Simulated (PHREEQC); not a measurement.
PHREEQC input (ion-association model, phreeqc.dat):

```
SOLUTION 1
  temp 25
  units mol/kgw
  pH 7 charge
  F 0.133
  K 0.013
END
```

Output (species under 1e-08 mol/kgw left out):

```
Initial solution 1.

-----------------------------Solution composition------------------------------

	Elements           Molality       Moles

	F                 1.330e-01   1.330e-01
	K                 1.300e-02   1.300e-02

----------------------------Description of solution----------------------------

                                       pH  =   2.225      Charge balance
                                       pe  =   4.000
    Specific Conductance (µS/cm,  25°C)  = 3693
                        Density (g/cm³)  =   0.99862
                               Volume (L)  =   1.00454
                        Activity of water  =   0.998
                 Ionic strength (mol/kgw)  =   1.969e-02
                       Mass of water (kg)  =   1.000e+00
                 Total alkalinity (eq/kg)  =  -1.200e-01
                       Temperature (°C)  =  25.00
                  Electrical balance (eq)  =  -1.261e-11
 Percent error, 100*(Cat-|An|)/(Cat+|An|)  =  -0.00
                               Iterations  =   8
                                  Total H  = 1.111324e+02
                                  Total O  = 5.550622e+01

----------------------------Distribution of species----------------------------

                                               Log       Log       Log    mole V
   Species          Molality    Activity  Molality  Activity     Gamma  cm³/mol

   H+              6.692e-03   5.956e-03    -2.174    -2.225    -0.051      0.00
   H2O             5.551e+01   9.975e-01     1.744    -0.001     0.000     18.07
F             1.330e-01
   HF              1.076e-01   1.080e-01    -0.968    -0.966     0.002     12.50
   F-              1.394e-02   1.209e-02    -1.856    -1.917    -0.062     -1.21
   HF2-            5.753e-03   5.014e-03    -2.240    -2.300    -0.060     22.16
K             1.300e-02
   K+              1.300e-02   1.129e-02    -1.886    -1.947    -0.061      9.10

------------------------------Saturation indices-------------------------------

  Phase               SI** log IAP   log K(298 K,   1 atm)

  H2(g)           -12.50    -15.60   -3.10  H2
  H2O(g)           -1.50     -0.00    1.50  H2O
  O2(g)           -58.29    -61.18   -2.89  O2

**For a gas, SI = log10(fugacity). Fugacity = pressure * phi / 1 atm.
  For ideal gases, phi = 1.
```

No solid was allowed to form. Rows of some solids may be left out of the saturation table. The pe isn't typed and stays at its default of 4, so the indices of metals, sulfur and redox gases mean little. The printed conductance leaves out ions that have no diffusion coefficient in the database.
